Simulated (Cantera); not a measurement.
## Reactions in the system N-O-Ti

Standard-state values (1 bar) from the NASA 1993 polynomials, evaluated with Cantera. Values are per mole of reaction as written; species without (g) are pure solids or liquids, kept so even where they would boil at 1 bar. TiO: taken at fixed stoichiometry.

4 TiO + O2(g) ⇌ 2 Ti2O3

| T (K) | ΔH° (kJ) | ΔS° (J/K) | ΔG° (kJ) | log10 K |
|---|---|---|---|---|
| 1075 | -846.1 | -148.1 | -686.9 | 33.37 |
| 1150 | -844.9 | -147.1 | -675.8 | 30.70 |
| 1225 | -844.1 | -146.4 | -664.8 | 28.35 |
| 1300 | -860.4 | -159.2 | -653.4 | 26.25 |
| 1375 | -860.2 | -159.1 | -641.5 | 24.37 |
| 1450 | -860.5 | -159.3 | -629.5 | 22.68 |
| 1525 | -861.0 | -159.6 | -617.6 | 21.15 |
| 1600 | -861.9 | -160.2 | -605.6 | 19.77 |
| 1675 | -863.1 | -161.0 | -593.5 | 18.51 |
| 1750 | -864.7 | -161.9 | -581.4 | 17.35 |
| 1825 | -866.7 | -163.0 | -569.2 | 16.29 |

2 N2O(g) + 3 Ti3O5 ⇌ 4 NO2(g) + 9 TiO

```csv
T (K),ΔH° (kJ),ΔS° (J/K),ΔG° (kJ),log10 K
1075,2412.0,321.4,2066.5,-100.41
1150,2412.7,322.0,2042.4,-92.77
1225,2413.5,322.7,2018.2,-86.06
1300,2452.1,353.2,1993.0,-80.08
1375,2453.2,354.0,1966.4,-74.70
1450,2454.5,354.9,1939.8,-69.88
1525,2455.8,355.8,1913.2,-65.53
1600,2457.2,356.7,1886.5,-61.59
1675,2458.8,357.7,1859.7,-57.99
1750,2460.4,358.6,1832.8,-54.71
1825,2462.2,359.6,1805.9,-51.69
```

NO(g) + 2 TiO2 ⇌ Ti2O3 + NO2(g)

```csv
T (K),ΔH° (kJ),ΔS° (J/K),ΔG° (kJ),log10 K
1075,321.3,20.0,299.8,-14.57
1150,322.4,21.0,298.3,-13.55
1225,323.6,22.0,296.6,-12.65
1300,324.9,23.0,294.9,-11.85
1375,326.1,23.9,293.2,-11.14
1450,327.3,24.8,291.4,-10.50
1525,328.5,25.6,289.5,-9.91
1600,329.8,26.4,287.5,-9.39
1675,331.1,27.2,285.5,-8.90
1750,332.3,27.9,283.4,-8.46
1825,333.6,28.6,281.3,-8.05
```
